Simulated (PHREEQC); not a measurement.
Model water analysis in mg/kgw, 25 °C, pH 6.69, pe 1.1:

| constituent | mg/kgw |
|---|---|
| Na | 4230 |
| K | 117 |
| Ca | 134 |
| Mg | 15.5 |
| Cl | 7030 |
| S(6) as SO4 | 195 |
| Alkalinity as HCO3 | 0.000488 |
| B | 0.417 |
| Mn(2) | 19.4 |
| Ba | 2.75 |

Valence states are taken as typed.

All values are PHREEQC results (ion-association model, wateq4f.dat), not measurements.

This is a speciation only: nothing precipitates in the calculation.

**Question.** Predict the activity of water, charge-balance error.

**Answer.** activity of water 0.993; charge-balance error -1.7 %.

**Question.** In which forms is Ba present?

**Answer.** Ba+2 94 %, BaSO4 5.8 % of the Ba.

Saturation is exceeded, for instance for Barite; the values hold only as long as no solid forms.
